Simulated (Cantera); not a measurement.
## Stirred combustor or abatement burner

A perfectly stirred reactor is fed with 4.33 % C2H6, 12.6 % O2, 83.0 % N2, equivalence ratio 1.2, at 0.210 bar; it is adiabatic with a 675 K inlet, and is followed from long to short residence time, starting on the burning branch (τ in s: 0.36, 0.1, 0.029, 0.008, 0.0023, 0.00064, 0.00018, 5e-05, 1.4e-05, 4e-06).

Cantera simulation using GRI-Mech 3.0 (53 species, 325 reactions); the numbers are that mechanism's predictions, not measurements.

| τ (s) | T (K) | x C2H6 | x O2 | x OH | x H | x CH2O |
|---|---|---|---|---|---|---|
| 0.36 | 1903 | 5.55e-7 | 0.000635 | 0.00155 | 0.00289 | 4.59e-7 |
| 0.10 | 1879 | 1.51e-6 | 0.00126 | 0.00213 | 0.00436 | 1.06e-6 |
| 0.029 | 1850 | 4.15e-6 | 0.00214 | 0.00263 | 0.00602 | 2.64e-6 |
| 0.0080 | 1818 | 1.32e-5 | 0.00336 | 0.00294 | 0.00747 | 7.89e-6 |
| 0.0023 | 1782 | 4.71e-5 | 0.00569 | 0.00287 | 0.00775 | 2.70e-5 |
| 0.00064 | 675 | 0.0433 | 0.126 | <1e-12 | <1e-12 | <1e-12 |
| 0.00018 | 675 | 0.0433 | 0.126 | <1e-12 | <1e-12 | <1e-12 |
| 5.0e-5 | 675 | 0.0433 | 0.126 | <1e-12 | <1e-12 | <1e-12 |
| 1.4e-5 | 675 | 0.0433 | 0.126 | <1e-12 | <1e-12 | <1e-12 |
| 4.0e-6 | 675 | 0.0433 | 0.126 | <1e-12 | <1e-12 | <1e-12 |
x: mole fraction; the columns are a selection and need not sum to one.
